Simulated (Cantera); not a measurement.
Cantera run, input and output.

```python
import numpy as np
import cantera as ct

gas = ct.Solution("gri30.yaml")
gas.TPX = 550, 500000, {'C2H6': 1, 'O2': 8.14, 'N2': 30.6}
inlet = ct.Reservoir(gas, clone=True)
gas.equilibrate("HP")  # start burning
reactor = ct.IdealGasConstPressureReactor(gas, energy="on", clone=False)
exhaust = ct.Reservoir(gas, clone=True)
tau = [0.026, 0.014, 0.0079, 0.0043, 0.0024, 0.0013, 0.00072, 0.0004, 0.00022, 0.00012, 6.6e-05, 3.7e-05][0]
for a, b in ((inlet, reactor), (reactor, exhaust)):
    ct.MassFlowController(a, b, mdot=lambda t: reactor.mass / tau)
net = ct.ReactorNet([reactor])
show = ['C2H6', 'O2', 'HCN', 'CH3', 'CH2', 'NO']

rows = []
print(f"{'tau/s':>10s}{'T/K':>9s}" + "".join(f"{s:>11s}" for s in show))
for tau in [0.026, 0.014, 0.0079, 0.0043, 0.0024, 0.0013, 0.00072, 0.0004, 0.00022, 0.00012, 6.6e-05, 3.7e-05]:
    net.initial_time = 0.0
    net.advance(30 * tau)
    before = gas.X
    net.advance(40 * tau)
    drift = np.max(np.abs(gas.X - before) / (gas.X + 1e-9))
    rows.append([gas.T, *gas[show].X, drift])
    print(f"{tau:10.3e}{gas.T:9.1f}" + "".join(f"{x:11.3e}" for x in gas[show].X))
```

Output:

```
     tau/s      T/K       C2H6         O2        HCN        CH3        CH2         NO
 2.600e-02   1562.7  4.728e-06  1.155e-01  1.423e-09  5.728e-07  3.565e-09  2.873e-06
 1.400e-02   1559.8  7.300e-06  1.156e-01  1.836e-09  9.839e-07  6.931e-09  2.722e-06
 7.900e-03   1555.9  1.097e-05  1.158e-01  2.171e-09  1.639e-06  1.284e-08  2.421e-06
 4.300e-03   1549.5  1.715e-05  1.162e-01  2.408e-09  2.850e-06  2.464e-08  1.958e-06
 2.400e-03   1539.8  2.709e-05  1.167e-01  2.503e-09  4.922e-06  4.555e-08  1.440e-06
 1.300e-03   1521.8  4.708e-05  1.178e-01  2.493e-09  9.095e-06  8.486e-08  8.828e-07
 7.200e-04   1471.7  1.173e-04  1.211e-01  2.088e-09  2.027e-05  1.381e-07  2.821e-07
 4.000e-04    550.0  2.516e-02  2.048e-01 -1.435e-23  3.124e-24  1.249e-34 -7.623e-24
 2.200e-04    550.0  2.516e-02  2.048e-01 -2.079e-26  1.971e-24 -4.905e-38 -1.105e-26
 1.200e-04    550.0  2.516e-02  2.048e-01 -1.313e-27  1.137e-24  8.068e-38 -6.979e-28
 6.600e-05    550.0  2.516e-02  2.048e-01 -8.297e-29  6.312e-25 -1.893e-38 -4.409e-29
 3.700e-05    550.0  2.516e-02  2.048e-01 -5.241e-30  3.541e-25  8.659e-40 -2.785e-30
```

Model: GRI-Mech 3.0 (53 species, 325 reactions), integrated in Cantera.
